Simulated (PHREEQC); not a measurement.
PHREEQC input (Pitzer model, pitzer.dat):

```
SOLUTION 1
  temp 25
  units mol/kgw
  pH 7 charge
  Na 2.415
  C(4) 0.015
  Br 2.6
  K 2.6
END
```

Output (species under 1e-10 mol/kgw left out):

```
Initial solution 1.

-----------------------------Solution composition------------------------------

	Elements           Molality       Moles

	Br                2.600e+00   2.600e+00
	C(4)              1.500e-02   1.500e-02
	K                 2.600e+00   2.600e+00
	Na                2.415e+00   2.415e+00

----------------------------Description of solution----------------------------

                                       pH  =  14.401      Charge balance
                                       pe  =   4.000
    Specific Conductance (µS/cm,  25°C)  = 354848
                        Density (g/cm³)  =   1.26463
                               Volume (L)  =   1.11210
                        Activity of water  =   0.823
                 Ionic strength (mol/kgw)  =   5.030e+00
                       Mass of water (kg)  =   1.000e+00
                 Total alkalinity (eq/kg)  =   2.415e+00
                       Total CO2 (mol/kg)  =   1.500e-02
                       Temperature (°C)  =  25.00
                  Electrical balance (eq)  =  -4.088e-10
 Percent error, 100*(Cat-|An|)/(Cat+|An|)  =  -0.00
                               Iterations  =  21
                         Gamma iterations  =   5
                      Osmotic coefficient  =   1.08097
                         Density of water  =   0.99704
                                  Total H  = 1.133974e+02
                                  Total O  = 5.793622e+01

----------------------------Distribution of species----------------------------

                                                    MacInnes  MacInnes
                                MacInnes       Log       Log       Log    mole V
   Species          Molality    Activity  Molality  Activity     Gamma  cm³/mol

   OH-             2.385e+00   2.096e+00     0.377     0.321    -0.056      3.46
   H2O             5.551e+01   8.228e-01     1.744    -0.085     0.000     18.07
Br            2.600e+00
   Br-             2.600e+00   1.458e+00     0.415     0.164    -0.251     26.10
C(4)          1.500e-02
   CO3-2           1.500e-02   1.218e-03    -1.824    -2.914    -1.090      7.43
   HCO3-           2.548e-07   1.057e-07    -6.594    -6.976    -0.382     35.15
K             2.600e+00
   K+              2.600e+00   1.999e+00     0.415     0.301    -0.114     11.70
Na            2.415e+00
   Na+             2.415e+00   1.875e+00     0.383     0.273    -0.110      1.03

------------------------------Saturation indices-------------------------------

  Phase               SI** log IAP   log K(298 K,   1 atm)

  CO2(g)          -13.48    -14.95   -1.47  CO2
  H2O(g)           -1.59     -0.08    1.50  H2O
  Kalicinite       -7.07    -17.01   -9.94  KHCO3
  Nahcolite        -6.30    -17.04  -10.74  NaHCO3
  Natron           -2.39     -3.22   -0.82  Na2CO3:10H2O
  Trona            -8.20    -19.58  -11.38  Na3H(CO3)2:2H2O

**For a gas, SI = log10(fugacity). Fugacity = pressure * phi / 1 atm.
  For ideal gases, phi = 1.
```

This is a speciation only: nothing precipitates in the calculation. Species that the database lacks are ignored. In brines, pH and single-ion activities rest on the MacInnes convention. Rows of some solids may be left out of the saturation table. The pe isn't typed and stays at its default of 4, so the indices of metals, sulfur and redox gases mean little.
